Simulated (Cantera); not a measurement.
Feed: 1 mol CH3F, 0.024 mol CH4, at 2525 °C and 860 Pa.

Method: chemical equilibrium by Gibbs-energy minimisation in Cantera with the NASA 1993 tables (ideal gas, pure condensed phases). Candidate condensed phases: C, C6H6, C7H8, C8H18; 95 gas species. Kinetics and transport are ignored.

Base state: H 0.395, HF 0.385, H2 0.203, C2H2 (acetylene) 0.00674, C3 0.00358, F 0.00313, C2H 0.00165, C 0.000750 (mole fractions); condensed: C(graphite).

Problem. What changes in the equilibrium state with this change: CH3F replaced by CHF3?

Solution. 
```
species              before    after
-----------------  --------  -------
F                   0.00313    0.534
HF                    0.385    0.376
CF2                 1.47e-6   0.0430
H                     0.395  0.00226
H2                    0.203  6.66e-6
CF                 0.000230   0.0393
CF3                   <1e-9  8.49e-5
C4H2                9.30e-5  3.04e-9
C2H2 (acetylene)    0.00674  2.21e-7
C2F2                  <1e-9  1.30e-5
C2H2 (vinylidene)   1.29e-5    <1e-9
C(graphite), mol      0.947    0.749
```

Problem. What changes in the equilibrium state with this change: temperature from 2525 °C to 902 °C?

Solution. 
```
species             before    after
----------------  --------  -------
H2                   0.203    0.512
HF                   0.385    0.488
CH4                3.50e-8  4.31e-5
H                    0.395  9.46e-7
C3                 0.00358    <1e-9
F                  0.00313    <1e-9
C2H                0.00165    <1e-9
C                 0.000750    <1e-9
C2                0.000350    <1e-9
C(graphite), mol     0.947     1.02
```
